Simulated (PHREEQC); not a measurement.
NaOH is added in steps, without added water, to 1 kg of water holding 0.0013 mol HF, 0.00019 mol NaF and 0.0001 mol (NH4)2SiF6, at 20 °C. Oxygen is held at 0.21 atm. The system is closed to CO2. The run lets SiO2(a) precipitate or redissolve, and no other solid.

Base run: PHREEQC, ion-association model, wateq4f.dat. Each further column changes one thing. The table gives pH.

```json
[
 {"NaOH added (mol)": "0", "base": "3.18", "HF replaced by Na2SiF6 at the same molality": "3.28", "temperature from 20 to 65 °C": "3.34", "0.0018 mol/kgw Ca(OH)2 added": "11.34", "no solid may form": "3.18"},
 {"NaOH added (mol)": "0.00112", "base": "3.76", "HF replaced by Na2SiF6 at the same molality": "3.65", "temperature from 20 to 65 °C": "4.02", "0.0018 mol/kgw Ca(OH)2 added": "11.57", "no solid may form": "3.76"},
 {"NaOH added (mol)": "0.00208", "base": "10.27", "HF replaced by Na2SiF6 at the same molality": "3.94", "temperature from 20 to 65 °C": "9.11", "0.0018 mol/kgw Ca(OH)2 added": "11.70", "no solid may form": "10.27"},
 {"NaOH added (mol)": "0.0032", "base": "11.22", "HF replaced by Na2SiF6 at the same molality": "4.23", "temperature from 20 to 65 °C": "9.98", "0.0018 mol/kgw Ca(OH)2 added": "11.81", "no solid may form": "11.22"},
 {"NaOH added (mol)": "0.00432", "base": "11.50", "HF replaced by Na2SiF6 at the same molality": "4.50", "temperature from 20 to 65 °C": "10.25", "0.0018 mol/kgw Ca(OH)2 added": "11.90", "no solid may form": "11.50"},
 {"NaOH added (mol)": "0.00528", "base": "11.65", "HF replaced by Na2SiF6 at the same molality": "4.83", "temperature from 20 to 65 °C": "10.40", "0.0018 mol/kgw Ca(OH)2 added": "11.96", "no solid may form": "11.65"},
 {"NaOH added (mol)": "0.0064", "base": "11.77", "HF replaced by Na2SiF6 at the same molality": "9.77", "temperature from 20 to 65 °C": "10.52", "0.0018 mol/kgw Ca(OH)2 added": "12.02", "no solid may form": "11.77"}
]
```

SiF6-2 is the database's only silicon fluoride. At this temperature some constants are extrapolated from 25 °C, and those without enthalpy data are left unchanged. Solids allowed in the column '0.0018 mol/kgw Ca(OH)2 added': Fluorite, Portlandite, SiO2(a).
